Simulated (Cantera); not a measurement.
## Adiabatic ignition

An adiabatic, constant-pressure homogeneous reactor starts with 4.03 % C₂H₄, 20.2 % O₂, 75.8 % N₂, equivalence ratio 0.60, at 1650 K and 0.570 bar.

Detailed kinetics in Cantera: GRI-Mech 3.0 (53 species, 325 reactions). GRI-Mech 3.0 was tuned for natural gas; its chemistry of ethylene as a main component is partial and can be far from experiment.

```
t (s)     T (K)  x C₂H₄    x O₂      x NO    x HCO       x O     x CH₄     x H₂
--------  -----  ------  ------  --------  -------  --------  --------  -------
3.00e-6    1650  0.0403   0.202    <1e-12  3.24e-9   2.04e-8  2.03e-10  8.81e-6
9.17e-6    1650  0.0403   0.202    <1e-12  4.43e-8   2.81e-7   1.31e-8  2.77e-5
2.80e-5    1661  0.0362   0.197  5.26e-10  5.04e-5  0.000284   3.51e-5  0.00136
8.57e-5    2303  <1e-12  0.0837   4.45e-5  2.26e-8    0.0264    <1e-12  0.00702
0.000262   2423  <1e-12  0.0827  0.000297  1.38e-8    0.0214    <1e-12  0.00607
0.000801   2584  <1e-12  0.0818   0.00151  6.67e-9    0.0138    <1e-12  0.00432
0.00245    2643  <1e-12  0.0796   0.00563  5.07e-9    0.0108    <1e-12  0.00358
0.00749    2637  <1e-12  0.0762    0.0129  4.87e-9    0.0101    <1e-12  0.00354
0.0229     2633  <1e-12  0.0746    0.0164  4.78e-9   0.00985    <1e-12  0.00353
0.0700     2633  <1e-12  0.0745    0.0165  4.77e-9   0.00984    <1e-12  0.00353
0.214      2633  <1e-12  0.0745    0.0165  4.77e-9   0.00984    <1e-12  0.00353
0.654      2633  <1e-12  0.0745    0.0165  4.77e-9   0.00984    <1e-12  0.00353
2.00       2633  <1e-12  0.0745    0.0165  4.77e-9   0.00984    <1e-12  0.00353
```
x: mole fraction; the columns are a selection and need not sum to one.

- time of steepest temperature rise = 39.5 µs
- temperature at 2.00 s = 2633 K
- equilibrium temperature = 2633 K
- x(C₂H₄) at 2.00 s = <1e-12 (gas-phase equilibrium <1e-12)
- x(O₂) at 2.00 s = 0.0745 (gas-phase equilibrium 0.0745)
- x(NO) at 2.00 s = 0.0165 (gas-phase equilibrium 0.0165)
